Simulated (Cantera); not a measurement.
A Cantera script and its output.

```python
import numpy as np
import cantera as ct

gas = ct.Solution("gri30.yaml")
gas.TPX = 948, 130000, {'C2H4': 0.024, 'O2': 0.097, 'N2': 1}
reactor = ct.IdealGasConstPressureReactor(gas, energy="off", clone=False)
net = ct.ReactorNet([reactor])
net.rtol, net.atol = 1e-08, 1e-18
show = ['C2H4', 'O2', 'HCO', 'CH2O', 'CO', 'C2H2', 'CH2CO']
times = np.geomspace(8e-06, 50, 13)

steps = ct.SolutionArray(gas, extra=["t"])
rows = []
print(f"{'t/s':>10s}{'T/K':>9s}{'P/Pa':>11s}" + "".join(f"{s:>11s}" for s in show))
for t in times:
    while net.time < t:
        t_next = net.step()
        steps.append(gas.state, t=t_next)
    rows.append([np.interp(t, steps.t, y) for y in (steps.T, steps.P, *steps(*show).X.T)])
    print(f"{t:10.3e}{rows[-1][0]:9.1f}{rows[-1][1]:11.4g}" + "".join(f"{x:11.3e}" for x in rows[-1][2:]))
rate = np.gradient(steps.T, steps.t)
print("integrator steps:", len(steps.t))
if steps.T.max() > steps.T[0] + 200:
    print(f"time of steepest temperature rise: {steps.t[rate.argmax()]:.4e} s")
gas.TPX = 948, 130000, {'C2H4': 0.024, 'O2': 0.097, 'N2': 1}
gas.equilibrate("TP")
print(f"equilibrium (TP): T = {gas.T:.1f} K  " + "  ".join(f"{s} {gas[s].X[0]:.3e}" for s in show))
```

Output:

```
       t/s      T/K       P/Pa       C2H4         O2        HCO       CH2O         CO       C2H2      CH2CO
 8.000e-06    948.0    1.3e+05  2.141e-02  8.653e-02  4.704e-20  2.688e-18  5.321e-18  2.002e-13  7.055e-19
 2.947e-05    948.0    1.3e+05  2.141e-02  8.653e-02  7.664e-20  1.385e-17  3.021e-17  7.375e-13  5.962e-18
 1.086e-04    948.0    1.3e+05  2.141e-02  8.653e-02  9.475e-20  6.865e-17  1.565e-16  2.717e-12  3.682e-17
 4.000e-04    948.0    1.3e+05  2.141e-02  8.653e-02  1.052e-19  2.971e-16  6.804e-16  1.001e-11  1.670e-16
 1.474e-03    948.0    1.3e+05  2.141e-02  8.653e-02  1.402e-19  1.353e-15  3.052e-15  3.687e-11  7.572e-16
 5.429e-03    948.0    1.3e+05  2.141e-02  8.653e-02  2.209e-19  7.393e-15  1.622e-14  1.358e-10  4.041e-15
 2.000e-02    948.0    1.3e+05  2.141e-02  8.653e-02  2.986e-19  4.051e-14  8.734e-14  5.005e-10  2.179e-14
 7.368e-02    948.0    1.3e+05  2.141e-02  8.653e-02  3.953e-19  1.950e-13  4.208e-13  1.844e-09  1.048e-13
 2.714e-01    948.0    1.3e+05  2.141e-02  8.653e-02  1.021e-18  1.262e-12  2.771e-12  6.792e-09  6.855e-13
 1.000e+00    948.0    1.3e+05  2.141e-02  8.653e-02  2.720e-17  4.779e-11  1.075e-10  2.502e-08  2.637e-11
 3.684e+00    948.0    1.3e+05  7.882e-11  3.078e-02  5.894e-12  1.991e-07  1.709e-02  1.462e-13  8.343e-10
 1.357e+01    948.0    1.3e+05  2.991e-21  2.324e-02  6.833e-14  6.018e-13  1.904e-03  3.393e-23  9.509e-17
 5.000e+01    948.0    1.3e+05  1.194e-29  2.236e-02  8.867e-17  2.179e-16  1.156e-04  5.712e-27  3.071e-23
integrator steps: 2498
equilibrium (TP): T = 948.0 K  C2H4 9.812e-73  O2 2.230e-02  HCO 1.479e-28  CH2O 7.620e-30  CO 2.387e-12  C2H2 9.977e-65  CH2CO 1.222e-53
```

Computed with Cantera and GRI-Mech 3.0 (53 species, 325 reactions). GRI-Mech 3.0 was tuned for natural gas; its chemistry of ethylene as a main component is partial and can be far from experiment. Below about 1000 K GRI-Mech 3.0 lacks low-temperature oxidation paths. The temperature is held fixed by assumption; the heat of reaction is taken as removed at once.
